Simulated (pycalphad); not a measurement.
Source of the numbers: pycalphad with the COST 507 light-alloy database (1999); pressure 1 atm. These are 1990s assessments: newer ones move some temperatures and phases. Kinetics are ignored, which matters at the lower temperatures.

Molar enthalpy of Zr-48.42Si (wt.%) in equilibrium (SER reference):

```csv
T (K),H (kJ/mol),phases
2800,79.50,liquid
2680,75.80,liquid
2560,72.09,liquid
2440,68.38,liquid
2320,64.68,liquid
2200,60.97,liquid
2160,59.73,liquid
2080,52.25,liquid + SIZR
1960,42.08,liquid + SIZR
1840,20.36,SI2ZR + liquid
1720,12.77,SI2ZR + liquid
1600,-8.22,SI2ZR + diamond (Si)
1560,-9.38,SI2ZR + diamond (Si)
1480,-11.68,SI2ZR + diamond (Si)
1360,-15.07,SI2ZR + diamond (Si)
1240,-18.39,SI2ZR + diamond (Si)
1120,-21.63,SI2ZR + diamond (Si)
1000,-24.81,SI2ZR + diamond (Si)
880,-27.91,SI2ZR + diamond (Si)
760,-30.93,SI2ZR + diamond (Si)
640,-33.88,SI2ZR + diamond (Si)
520,-36.74,SI2ZR + diamond (Si)
```

Cooling from 2160 K to 1600 K, across the freezing range, releases 68.0 kJ/mol, or 1560 J/g. The slope is 31 J/(mol K) in the liquid and 29 J/(mol K) just below the solidus, where it includes any heat of precipitation. Liquidus 2142 K, solidus 1635 K. Changes were sought between steps of 40 K, so a narrower field can be missed.

Database names, with the compositions (at.%) that they take in these runs: SIZR: Zr 50 Si 50; SI2ZR: Si 67 Zr 33.
